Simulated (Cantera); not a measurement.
Feed: 1 mol Ti(OiPr)4, 3.4 mol H2, 8.6 mol N2, held at 750 Torr.

Cantera equilibrium calculation (NASA polynomials, part measured and part estimated; ideal gas, pure solids and liquids). Candidate condensed phases: C, C6H6, C7H8, C8H18, H2O, Ti, TiC, TiN, TiO, TiO2, Ti2O3, Ti3O5, Ti4O7; 139 gas species. The feed counts by its element totals alone. Mutual solubility and eutectic melting of coexisting phases are not modelled. TiN: taken at fixed stoichiometry. Condensed phases not in the tables: Magnéli phases beyond Ti4O7. Rates play no part. All values below are at 1298 K.

Base state: H2 0.607, N2 0.300, CO 0.0903, CH4 0.00293, H2O 0.000509, HCN 8.66e-5, CO2 4.32e-5, NH3 3.23e-5 (mole fractions); condensed: C(graphite) + TiN(s) + Ti4O7(s).

Q: What changes in the equilibrium state with this change: pressure from 750 Torr to 90.0 Torr?

A: 
```
species            before     after
----------------  -------  --------
H2                  0.607     0.589
N2                  0.300     0.275
CO                 0.0903     0.136
NH3               3.23e-5   3.56e-6
CH4               0.00293  0.000332
C(graphite), mol     9.35      7.99
TiN(s), mol         0.188      1.00
Ti4O7(s), mol       0.203         0
```

Q: What changes in the equilibrium state with this change: pressure from 750 Torr to 128 Torr?

A: 
```tsv
species	before	after
H2	0.607	0.589
N2	0.300	0.275
CO	0.0903	0.136
NH3	3.23e-5	5.04e-6
CH4	0.00293	0.000470
H2O	0.000509	0.000126
CO2	4.32e-5	1.65e-5
C(graphite), mol	9.35	7.99
TiN(s), mol	0.188	1.00
Ti4O7(s), mol	0.203	0
```
